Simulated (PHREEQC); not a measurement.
PHREEQC input (ion-association model, wateq4f.dat):

```
SOLUTION 1
  temp 20
  units mol/kgw
  pH 7 charge
  Br 0.0066
  Zn 0.0033
  I 0.14
  Cs 0.14
END
```

Output:

```
Initial solution 1.

-----------------------------Solution composition------------------------------

	Elements           Molality       Moles

	Br                6.600e-03   6.600e-03
	Cs                1.400e-01   1.400e-01
	I                 1.400e-01   1.400e-01
	Zn                3.300e-03   3.300e-03

----------------------------Description of solution----------------------------

                                       pH  =   6.008      Charge balance
                                       pe  =   4.000
                        Activity of water  =   0.995
                 Ionic strength (mol/kgw)  =   1.499e-01
                       Mass of water (kg)  =   1.000e+00
                 Total alkalinity (eq/kg)  =   7.597e-15
                       Temperature (°C)  =  20.00
                  Electrical balance (eq)  =   1.874e-13
 Percent error, 100*(Cat-|An|)/(Cat+|An|)  =   0.00
                               Iterations  =   5
                                  Total H  = 1.110124e+02
                                  Total O  = 5.550622e+01

----------------------------Distribution of species----------------------------

                                               Log       Log       Log    mole V
   Species          Molality    Activity  Molality  Activity     Gamma  cm³/mol

   H+              1.213e-06   9.827e-07    -5.916    -6.008    -0.091      0.00
   OH-             9.394e-09   6.875e-09    -8.027    -8.163    -0.136     (0)
   H2O             5.551e+01   9.951e-01     1.744    -0.002     0.000     18.05
Br            6.600e-03
   Br-             6.598e-03   5.023e-03    -2.181    -2.299    -0.118     (0)
   ZnBr+           2.055e-06   1.564e-06    -5.687    -5.806    -0.118     (0)
   ZnBr2           3.022e-09   3.128e-09    -8.520    -8.505     0.015     (0)
Cs            1.400e-01
   Cs+             1.400e-01   1.066e-01    -0.854    -0.972    -0.118     (0)
H(0)          1.389e-23
   H2              6.947e-24   7.191e-24   -23.158   -23.143     0.015     (0)
I             1.400e-01
   I-              1.400e-01   1.066e-01    -0.854    -0.972    -0.118     (0)
   ZnI2            2.653e-07   2.746e-07    -6.576    -6.561     0.015     (0)
   ZnI+            2.039e-07   1.552e-07    -6.691    -6.809    -0.118     (0)
O(0)          0.000e+00
   O2              0.000e+00   0.000e+00   -47.754   -47.739     0.015     (0)
Zn            3.300e-03
   Zn+2            3.296e-03   1.184e-03    -2.482    -2.927    -0.445     (0)
   ZnBr+           2.055e-06   1.564e-06    -5.687    -5.806    -0.118     (0)
   ZnOH+           1.174e-06   8.938e-07    -5.930    -6.049    -0.118     (0)
   ZnI2            2.653e-07   2.746e-07    -6.576    -6.561     0.015     (0)
   ZnI+            2.039e-07   1.552e-07    -6.691    -6.809    -0.118     (0)
   Zn(OH)2         1.476e-08   1.528e-08    -7.831    -7.816     0.015     (0)
   ZnBr2           3.022e-09   3.128e-09    -8.520    -8.505     0.015     (0)
   Zn(OH)3-        6.428e-14   4.894e-14   -13.192   -13.310    -0.118     (0)
   Zn(OH)4-2       2.338e-20   7.855e-21   -19.631   -20.105    -0.474     (0)

------------------------------Saturation indices-------------------------------

  Phase               SI** log IAP   log K(293 K,   1 atm)

  H2(g)           -20.02    -23.14   -3.13  H2
  H2O(g)           -1.64     -0.00    1.64  H2O
  O2(g)           -44.88    -47.74   -2.85  O2
  Zincite(c)       -2.33      9.09   11.41  ZnO
  Zn(OH)2-a        -3.37      9.08   12.45  Zn(OH)2
  Zn(OH)2-b        -2.67      9.08   11.75  Zn(OH)2
  Zn(OH)2-c        -3.12      9.08   12.20  Zn(OH)2
  Zn(OH)2-e        -2.42      9.08   11.50  Zn(OH)2
  Zn(OH)2-g        -2.63      9.08   11.71  Zn(OH)2
  ZnBr2:2H2O      -12.83     -7.53    5.30  ZnBr2:2H2O
  ZnMetal         -37.14    -10.93   26.22  Zn
  ZnO(a)           -2.22      9.09   11.31  ZnO

**For a gas, SI = log10(fugacity). Fugacity = pressure * phi / 1 atm.
  For ideal gases, phi = 1.
```

Precipitation was switched off in this run. Complexes and solids missing from the database can't appear. Rows of some solids may be left out of the saturation table. The pe isn't typed and stays at its default of 4, so the indices of metals, sulfur and redox gases mean little.
